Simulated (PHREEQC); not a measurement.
## Hard or scaling water (model solution)

Consider water at 65 °C with 0.0041 mol SrCl2, 0.0083 mol CO2 and 0.00023 mol MgSO4 per kg of water. Closed to the air; pH follows from the charge balance.

Equilibrium calculation in PHREEQC: ion-association model, wateq4f.dat.

Precipitation was switched off in this run.

### Question
Predict the pH.

### Answer
pH 4.16.

### Question
In which forms is Mg present?

### Answer
Mg+2 97 %, MgSO4 3.3 % of the Mg.

Saturation is exceeded, for instance for Celestite; the values hold only as long as no solid forms. At this temperature some constants are extrapolated from 25 °C, and those without enthalpy data are left unchanged.
